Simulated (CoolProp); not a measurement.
The fluid at 369.12 K and 0.00665 MPa expands adiabatically to 0.0005 MPa with isentropic efficiency 0.9. The same conditions are run with several fluids, on thermodynamics alone (safety and materials aside).

Model: reference Helmholtz-energy equation of state of each fluid (n-nonane: Lemmon 2006; R1123: Akasaka 2020; nitrogen: Span 2000; R507A: Lemmon 2003; vinyl chloride: Thol 2022), in CoolProp. Blends and air are pseudo-pure fits.

```
fluid           work (kJ/kg)  final temperature (K)  final density (kg/m³)
--------------  ------------  ---------------------  ---------------------
n-nonane                 [?]                    [?]                 0.0226
R1123                   75.6                  284.0                 0.0174
nitrogen                 [?]                  195.6                    [?]
R507A                    [?]                  299.1                    [?]
vinyl chloride           [?]                    [?]                 0.0143
```

Task: Complete the blanks.

Result: 
- n-nonane, work (kJ/kg): 53.2
- n-nonane, final temperature (K): 340.8
- nitrogen, work (kJ/kg): 180
- nitrogen, final density (kg/m³): 0.00861
- R507A, work (kJ/kg): 64.5
- R507A, final density (kg/m³): 0.0199
- vinyl chloride, work (kJ/kg): 95.2
- vinyl chloride, final temperature (K): 262.1
